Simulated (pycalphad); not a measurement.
An equivalent pycalphad script:

```python
from pycalphad import Database, equilibrium, calculate, variables as v
import numpy as np
db = Database('COST507.tdb')
comps = ['SI', 'ZR', 'VA']
phases = ['BCC_A2', 'DIAMOND_A4', 'HCP_A3', 'LIQUID', 'OMEGA', 'SI2ZR', 'SI2ZR3', 'SI3ZR5', 'SI4ZR5', 'SIZR', 'SIZR2', 'SIZR3']
eq = equilibrium(db, comps, phases, {v.X('ZR'): 0.22, v.T: np.arange(2800, 499, -50), v.P: 101325, v.N: 1}, output=['HM', 'SM'])
```

All values are pycalphad results on the COST 507 light-alloy database (1999) (1 atm), not direct measurements. The data set is of 1999 and partly superseded. Amounts are mole fractions of atoms. Diffusion is slow at the low end, where real alloys seldom reach equilibrium.

Results at three of the temperatures:

```
T = 2150.00 K, P = 101325 Pa, N = 1 mol of atoms
G = -155025 J/mol, H = 62605 J/mol, S = 101.22 J/(mol K)  (SER reference)
chemical potentials (J/mol): Si -120866, Zr -276134
phase             fraction      x(Si)      x(Zr)
LIQUID              1.0000     0.7800     0.2200
```

```
T = 750.00 K, P = 101325 Pa, N = 1 mol of atoms
G = -59606 J/mol, H = -26624 J/mol, S = 43.98 J/(mol K)  (SER reference)
chemical potentials (J/mol): Si -19438, Zr -202022
phase             fraction      x(Si)      x(Zr)
SI2ZR               0.6600     0.6667     0.3333
DIAMOND_A4          0.3400     1.0000       none
```

```
T = 650.00 K, P = 101325 Pa, N = 1 mol of atoms
G = -55381 J/mol, H = -29081 J/mol, S = 40.46 J/(mol K)  (SER reference)
chemical potentials (J/mol): Si -15618, Zr -196357
phase             fraction      x(Si)      x(Zr)
SI2ZR               0.6600     0.6667     0.3333
DIAMOND_A4          0.3400     1.0000       none
```

Changes of the phase set, refined by bisection:

```csv
T (°C),phases above,phases below
1792.9,liquid,liquid + SIZR
1627.2,liquid + SIZR,liquid + SI2ZR
1361.5,liquid + SI2ZR,diamond (Si) + SI2ZR
```

Database names, with the compositions (at.%) that they take in these runs: SIZR: Si 50 Zr 50; SI2ZR: Si 67 Zr 33. DIAMOND_A4 is diamond (Si). An entry "none" or "no" means that the model of the phase leaves that element out.
